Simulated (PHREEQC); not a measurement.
PHREEQC input (ion-association model, phreeqc.dat):

```
SOLUTION 1
  temp 25
  units mol/kgw
  pH 7 charge
  N(5) 0.0018
  Cl 0.57084
  Al 0.19
  Cu(2) 0.00042
  C(4) 1 CO2(g) -3.5
END
```

Output (species under 1e-12 mol/kgw left out):

```
Initial solution 1.

-----------------------------Solution composition------------------------------

	Elements           Molality       Moles

	Al                1.900e-01   1.900e-01
	C(4)              8.277e-06   8.277e-06  Equilibrium with CO2(g)
	Cl                5.708e-01   5.708e-01
	Cu(2)             4.200e-04   4.200e-04
	N(5)              1.800e-03   1.800e-03

----------------------------Description of solution----------------------------

                                       pH  =   2.784      Charge balance
                                       pe  =   4.000
    Specific Conductance (µS/cm,  25°C)  = 35594
                        Density (g/cm³)  =   1.01911
                               Volume (L)  =   1.00628
                        Activity of water  =   0.987
                 Ionic strength (mol/kgw)  =   1.142e+00
                       Mass of water (kg)  =   1.000e+00
                 Total alkalinity (eq/kg)  =  -1.800e-03
                       Total CO2 (mol/kg)  =   8.277e-06
                       Temperature (°C)  =  25.00
                  Electrical balance (eq)  =  -1.497e-14
 Percent error, 100*(Cat-|An|)/(Cat+|An|)  =  -0.00
                               Iterations  =  15
                                  Total H  = 1.110151e+02
                                  Total O  = 5.551206e+01

----------------------------Distribution of species----------------------------

                                               Log       Log       Log    mole V
   Species          Molality    Activity  Molality  Activity     Gamma  cm³/mol

   H+              2.224e-03   1.645e-03    -2.653    -2.784    -0.131      0.00
   OH-             1.066e-11   6.073e-12   -10.972   -11.217    -0.245     -1.88
   H2O             5.551e+01   9.870e-01     1.744    -0.006     0.000     18.07
Al            1.900e-01
   Al+3            1.896e-01   1.254e-02    -0.722    -1.902    -1.179    -39.91
   AlOH+2          4.232e-04   7.476e-05    -3.373    -4.126    -0.753    -26.48
   Al(OH)2+        5.423e-07   3.516e-07    -6.266    -6.454    -0.188     (0)
   Al(OH)3         2.389e-11   3.108e-11   -10.622   -10.508     0.114     (0)
C(4)          8.277e-06
   CO2             8.272e-06   1.076e-05    -5.082    -4.968     0.114     34.43
   HCO3-           4.429e-09   2.872e-09    -8.354    -8.542    -0.188     28.29
   CuHCO3+         1.103e-10   8.989e-11    -9.958   -10.046    -0.089     (0)
   (CO2)2          1.634e-12   2.125e-12   -11.787   -11.673     0.114     68.87
Cl            5.708e-01
   Cl-             5.707e-01   3.437e-01    -0.244    -0.464    -0.220     19.00
   CuCl+           9.739e-05   5.778e-05    -4.011    -4.238    -0.227      2.58
   CuCl2           8.200e-06   1.067e-05    -5.086    -4.972     0.114     31.02
   CuCl3-          2.192e-08   1.301e-08    -7.659    -7.886    -0.227     (0)
   CuCl4-2         1.386e-10   2.241e-11    -9.858   -10.650    -0.791     (0)
Cu(2)         4.200e-04
   Cu+2            3.144e-04   6.246e-05    -3.503    -4.204    -0.702    -25.04
   CuCl+           9.739e-05   5.778e-05    -4.011    -4.238    -0.227      2.58
   CuCl2           8.200e-06   1.067e-05    -5.086    -4.972     0.114     31.02
   CuCl3-          2.192e-08   1.301e-08    -7.659    -7.886    -0.227     (0)
   CuOH+           6.316e-10   3.748e-10    -9.200    -9.426    -0.227     (0)
   CuCl4-2         1.386e-10   2.241e-11    -9.858   -10.650    -0.791     (0)
   CuHCO3+         1.103e-10   8.989e-11    -9.958   -10.046    -0.089     (0)
N(5)          1.800e-03
   NO3-            1.800e-03   9.768e-04    -2.745    -3.010    -0.265     30.57

------------------------------Saturation indices-------------------------------

  Phase               SI** log IAP   log K(298 K,   1 atm)

  Al(OH)3(a)       -4.37      6.43   10.80  Al(OH)3
  CO2(g)           -3.50     -4.97   -1.47  CO2	 Pressure   0.0 atm, phi 1.000
  Gibbsite         -1.68      6.43    8.11  Al(OH)3
  H2(g)           -13.62    -16.72   -3.10  H2
  H2O(g)           -1.51     -0.01    1.50  H2O
  O2(g)           -56.06    -58.96   -2.89  O2

**For a gas, SI = log10(fugacity). Fugacity = pressure * phi / 1 atm.
  For ideal gases, phi = 1.
```

No solid was allowed to form. Ionic strength above about 0.7 mol/kgw puts this run outside the model's range. Rows of some solids may be left out of the saturation table. The pe isn't typed and stays at its default of 4, so the indices of metals, sulfur and redox gases mean little.
